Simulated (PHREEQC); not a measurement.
## Ultrapure water in contact with air or piping: an equilibrium model

Model water analysis in mg/L, 20 °C, pH 6.26, pe 9.4:

| constituent | mg/L |
|---|---|
| Na | 0.0733 |
| K | 0.0081 |
| Ca | 0.0223 |
| Mg | 0.0135 |
| Cl | 0.0445 |
| S(6) as SO4 | 0.0827 |
| Alkalinity as HCO3 | 0.162 |
| Li | 0.000137 |
| Zn | 0.00107 |
| B | 3.71e-05 |
| Cu(2) | 0.000139 |

Valence states are taken as typed.

The numbers come from PHREEQC with the ion-association model, wateq4f.dat.

Problem. Give the saturation index SI = log(IAP/K) of Cu(OH)2 (Cu(OH)2), Tenorite (CuO), before anything precipitates. Which could form?

Solution. Cu(OH)2 -5.01; Tenorite -3.99. All of them are undersaturated. (pH 6.26.)

A positive SI says that a solid can form, not how fast.
